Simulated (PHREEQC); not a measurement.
Solution (25 °C): 6.3 mmol/kgw NH4HF2, 120 mmol/kgw (NH4)2SiF6, 0.51 mmol/kgw H3PO4 and 0.26 mmol/kgw H2SO4. It is in equilibrium with CO2 at log p = -1 (atm). Otherwise closed; pH follows from the charge balance.

Model: ion-association model, phreeqc.dat, run in PHREEQC.

No solid was allowed to form.

### Question
Predict the pH, density.

### Answer
pH 3.00; density 1.009 g/cm³.

### Question
In which forms is P present?

### Answer
H2PO4- 91 %, H3PO4 8.8 % of the P.

Complexes and solids missing from the database can't appear. SiF6-2 is the database's only silicon fluoride.
